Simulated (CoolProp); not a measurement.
The fluid at 511.91 K and 1.11 MPa expands adiabatically to 0.0908 MPa with isentropic efficiency 0.85. The same conditions are run with several fluids, on thermodynamics alone (safety and materials aside).

Model: reference Helmholtz-energy equation of state of each fluid (acetone: Lemmon 2006; carbonyl sulfide: Lemmon 2006; dry air: Lemmon 2000; dimethyl carbonate: Zhou 2011; isobutene: Lemmon 2005), in CoolProp. Blends and air are pseudo-pure fits.

```
fluid               work (kJ/kg)  final temperature (K)  final density (kg/m³)
------------------  ------------  ---------------------  ---------------------
acetone                      134                  424.6             (withheld)
carbonyl sulfide             120             (withheld)                   1.87
dry air                      224             (withheld)                   1.09
dimethyl carbonate          88.6                  448.0             (withheld)
isobutene                    145                  442.4                   1.39
```

### Question
What belongs in the gaps?

### Answer

- acetone, final density (kg/m³): 1.52
- carbonyl sulfide, final temperature (K): 352.5
- dry air, final temperature (K): 290.7
- dimethyl carbonate, final density (kg/m³): 2.22
